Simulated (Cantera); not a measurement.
An adiabatic, constant-pressure homogeneous reactor starts with C2H4 : O2 : N2 = 1 : 6.98 : 30 (molar parts), equivalence ratio 0.43, at 1550 K and 0.523 atm. Integrator tolerance rtol = 1e-08.

Detailed kinetics in Cantera: GRI-Mech 3.0 (53 species, 325 reactions). GRI-Mech 3.0 was tuned for natural gas; its chemistry of ethylene as a main component is partial and can be far from experiment.

Q: What does this change do: C2H4 1 to 1.4 parts?

A: 
```tsv
quantity	before	after
time of steepest temperature rise	72.1 µs	64.4 µs
temperature at 0.200 s	2358 K	2536 K
equilibrium temperature	2358 K	2536 K
x(C2H4) at 0.200 s	<1e-12 (gas-phase equilibrium <1e-12)	<1e-12 (gas-phase equilibrium <1e-12)
x(O2) at 0.200 s	0.0976 (gas-phase equilibrium 0.0974)	0.0671 (gas-phase equilibrium 0.0671)
x(HCN) at 0.200 s	1.10e-12 (gas-phase equilibrium 1.11e-12)	2.44e-11 (gas-phase equilibrium 2.44e-11)
x(C2H) at 0.200 s	<1e-12 (gas-phase equilibrium <1e-12)	<1e-12 (gas-phase equilibrium <1e-12)
x(H2O) at 0.200 s	0.0485 (gas-phase equilibrium 0.0485)	0.0628 (gas-phase equilibrium 0.0628)
x(H2) at 0.200 s	0.000616 (gas-phase equilibrium 0.000615)	0.00237 (gas-phase equilibrium 0.00237)
```

Q: What does this change do: O2 6.98 to 9.8 parts?

A: 
```
quantity                                                              before                                      after
---------------------------------  -----------------------------------------  -----------------------------------------
time of steepest temperature rise                                    72.1 µs                                    68.1 µs
temperature at 0.200 s                                                2358 K                                     2312 K
equilibrium temperature                                               2358 K                                     2310 K
x(C2H4) at 0.200 s                     <1e-12 (gas-phase equilibrium <1e-12)      <1e-12 (gas-phase equilibrium <1e-12)
x(O2) at 0.200 s                       0.0976 (gas-phase equilibrium 0.0974)        0.158 (gas-phase equilibrium 0.158)
x(HCN) at 0.200 s                  1.10e-12 (gas-phase equilibrium 1.11e-12)      <1e-12 (gas-phase equilibrium <1e-12)
x(C2H) at 0.200 s                      <1e-12 (gas-phase equilibrium <1e-12)      <1e-12 (gas-phase equilibrium <1e-12)
x(H2O) at 0.200 s                      0.0485 (gas-phase equilibrium 0.0485)      0.0455 (gas-phase equilibrium 0.0455)
x(H2) at 0.200 s                   0.000616 (gas-phase equilibrium 0.000615)  0.000352 (gas-phase equilibrium 0.000348)
```
